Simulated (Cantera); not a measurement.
Cantera run:

```python
import numpy as np
import cantera as ct

gas_names = """
    C CF CF2 CF3 CF4 C2 C2F2 C2F4 C3 C4 C5 F F2
""".split()
cond_names = """
    C(gr)
""".split()


# ... load() reads the species with a 1 bar reference pressure and builds the phases ...
atoms = {
    'CF4': {'C': 1, 'F': 4},
    'F2': {'F': 2},
}
top_T = {'C(gr)': 4500}  # K; cautious upper limits of use, not melting points


# ... equilibrate(T, P, feed) seeds the gas with the atoms and calls Mixture.equilibrate('TP', solver="vcs", rtol=1e-11, max_steps=5000) ...
results = []
feed = {'CF4': 1, 'F2': 0.33}  # mol
P = 1333.22  # Pa
for T in [1950, 2100, 2250, 2400, 2550, 2700, 2850, 3000, 3150, 3300]:
    mix = equilibrate(T, P, feed)
    results.append((T, P, feed, dict(zip(mix.species_names, mix.species_moles))))

top = {s: max(r[3][s] / sum(r[3][g] for g in gas_names) for r in results) for s in gas_names}
cols = sorted((s for s in top if top[s] > 0.0001), key=lambda s: -top[s])[:5]
seen = [c for c in cond_names if any(r[3].get(c, 0) > 1e-12 for r in results)]
print("log10 of partial pressures in bar; condensed amounts in mol")
print(f"{'T/K':>10s}" + "".join(f"{s[:9]:>10s}" for s in cols + seen))
for T, P, feed, n in results:
    ng = sum(n[g] for g in gas_names)
    print(f"{T:10.4g}" + "".join(f"{np.log10(max(n[s] / ng * P / 1e5, 1e-99)):10.3f}" for s in cols)
          + "".join(f"{n.get(c, 0):10.4g}" for c in seen))
```

Result:

```
log10 of partial pressures in bar; condensed amounts in mol
       T/K         F       CF4       CF2        CF        C3     C(gr)
      1950    -2.275    -2.096    -6.001   -10.350   -27.999         0
      2100    -2.269    -2.103    -4.281    -7.636   -19.250         0
      2250    -2.192    -2.229    -3.056    -5.621   -12.895         0
      2400    -2.058    -2.782    -2.561    -4.500    -9.460         0
      2550    -2.017    -3.779    -2.480    -3.791    -7.033         0
      2700    -2.006    -4.848    -2.539    -3.264    -5.109         0
      2850    -1.966    -5.962    -2.814    -3.046    -4.238     0.168
      3000    -1.958    -7.108    -3.148    -2.908    -3.547         0
      3150    -1.944    -8.284    -3.605    -2.945    -3.423         0
      3300    -1.939    -9.416    -4.069    -3.019    -3.409         0
```

Equilibrium computed with Cantera from the NASA thermochemical tables; the gas is ideal and each condensed phase is pure. Gases not in the tables: C2F6 and larger saturated fluorocarbons.
